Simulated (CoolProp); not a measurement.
A single-stage vapour-compression cycle with the fluid: evaporating at 291.15 K (dew point), condensing at 357.15 K (bubble point), superheat 10 K, subcooling 0 K, compressor efficiency 0.6, no pressure losses. The same conditions are run with several fluids, on thermodynamics alone (safety and materials aside).

Model: reference Helmholtz-energy equation of state of each fluid (n-perfluorobutane: Gao 2022; carbonyl sulfide: Lemmon 2006; 1-butene: Lemmon 2005; methanol: de Reuck 1993; propane: Lemmon 2009), in CoolProp.

Problem. Rank n-perfluorobutane, carbonyl sulfide, 1-butene, methanol, propane by cooling COP, highest first.

Solution. methanol (2.14), 1-butene (1.83), carbonyl sulfide (1.66), propane (1.35), n-perfluorobutane (0.784)

| fluid | pressure ratio | discharge temperature (K) | refrigerating effect (kJ/kg) | volumetric capacity (kJ/m³) |
|---|---|---|---|---|
| n-perfluorobutane | 5.95 | 357.1 | 19.6 | 427 |
| carbonyl sulfide | 4.09 | 447.5 | 158 | 4670 |
| 1-butene | 5.44 | 385.3 | 220 | 1260 |
| methanol | 17.8 | 578.2 | 1020 | 155 |
| propane | 4.25 | 387.9 | 158 | 2560 |

The compression ends wet for: n-perfluorobutane.
